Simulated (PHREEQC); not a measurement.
A made-up water analysis in mg/kgw, 20 °C, pH 7.3, pe 9.6:

```tsv
constituent	mg/kgw
Na	23.3
K	4.88
Ca	24.9
Mg	9.65
Cl	17.5
S(6) as SO4	43
Alkalinity as HCO3	113
Sr	3.21
Si as SiO2	0.948
Ni	0.13
Zn	0.0561
B	0.496
Ba	2.75
```

Valence states are taken as typed.

Model: ion-association model, wateq4f.dat, run in PHREEQC.

Problem. The ionic strength comes out as 0.00456 mol/kgw. What activity coefficients do MgHCO3+, Sr+2, CO3-2, K+, SO4-2 get?

Solution. MgHCO3+ 0.93, Sr+2 0.76, CO3-2 0.76, K+ 0.93, SO4-2 0.75.

This is a speciation only: nothing precipitates in the calculation. The solution is supersaturated, for example in Barite, so a real one may precipitate; this is no full list. Species that the database lacks are ignored. The database's nickel carbonate constants are estimates that later reviews lower a good deal. The database's zinc carbonate complexes are estimates, stronger than later reviews accept.
